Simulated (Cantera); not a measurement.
Stirred combustor or abatement burner

A perfectly stirred reactor is fed with C₂H₄ : O₂ : N₂ = 1 : 3.57 : 13.4 (molar parts), equivalence ratio 0.84, at 10.0 bar; it is adiabatic with a 775 K inlet, and is followed from long to short residence time, starting on the burning branch (τ in s: 0.035, 0.015, 0.0062, 0.0026, 0.0011, 0.00047, 0.0002, 8.4e-05, 3.6e-05, 1.5e-05, 6.3e-06).

Detailed kinetics in Cantera: GRI-Mech 3.0 (53 species, 325 reactions). GRI-Mech 3.0 was tuned for natural gas; its chemistry of ethylene as a main component is partial and can be far from experiment.

| τ (s) | T (K) | x C₂H₄ | x O₂ | x C₂H | x CH₄ | x NO | x HO₂ |
|---|---|---|---|---|---|---|---|
| 0.035 | 2539 | 2.26e-7 | 0.0304 | 4.12e-9 | 7.87e-9 | 0.00821 | 6.80e-6 |
| 0.015 | 2539 | 5.21e-7 | 0.0309 | 9.48e-9 | 1.80e-8 | 0.00738 | 6.92e-6 |
| 0.0062 | 2540 | 1.23e-6 | 0.0317 | 2.23e-8 | 4.21e-8 | 0.00598 | 7.12e-6 |
| 0.0026 | 2539 | 2.83e-6 | 0.0327 | 5.06e-8 | 9.46e-8 | 0.00427 | 7.42e-6 |
| 0.0011 | 2532 | 6.30e-6 | 0.0339 | 1.10e-7 | 2.04e-7 | 0.00271 | 7.85e-6 |
| 0.00047 | 2515 | 1.34e-5 | 0.0354 | 2.23e-7 | 4.09e-7 | 0.00160 | 8.60e-6 |
| 0.00020 | 2480 | 2.72e-5 | 0.0373 | 4.12e-7 | 7.66e-7 | 0.000913 | 1.02e-5 |
| 8.4e-5 | 2425 | 5.30e-5 | 0.0401 | 7.00e-7 | 1.41e-6 | 0.000506 | 1.40e-5 |
| 3.6e-5 | 2350 | 0.000101 | 0.0437 | 1.10e-6 | 2.80e-6 | 0.000281 | 2.15e-5 |
| 1.5e-5 | 2252 | 0.000210 | 0.0487 | 1.71e-6 | 6.96e-6 | 0.000152 | 3.65e-5 |
| 6.3e-6 | 2129 | 0.000508 | 0.0568 | 2.61e-6 | 2.37e-5 | 7.53e-5 | 6.81e-5 |
x: mole fraction; the columns are a selection and need not sum to one.
